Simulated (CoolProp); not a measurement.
The fluid at 454.06 K and 6.18 MPa (stagnation) flows isentropically through a choked orifice. The same conditions are run with several fluids, on thermodynamics alone (safety and materials aside).

Values from CoolProp's reference Helmholtz-energy equation of state of each fluid (c-C4F8 (RC318): Platzer 1990; R124: de Vries 1995; R134a: Tillner-Roth 1994; R1123: Akasaka 2020; isobutane: Bücker 2006). The equations of Platzer and Polt are older, rougher fits.

Task: Rank c-C4F8 (RC318), R124, R134a, R1123, isobutane by throat to inlet pressure ratio, highest first.

Result: isobutane (0.678), c-C4F8 (RC318) (0.661), R124 (0.646), R134a (0.616), R1123 (0.593)

| fluid | mass flux (kg/(m² s)) | throat temperature (K) |
|---|---|---|
| c-C4F8 (RC318) | 34700 | 437.5 |
| R124 | 28200 | 429.8 |
| R134a | 22600 | 428.9 |
| R1123 | 19400 | 425.2 |
| isobutane | 19600 | 431.5 |
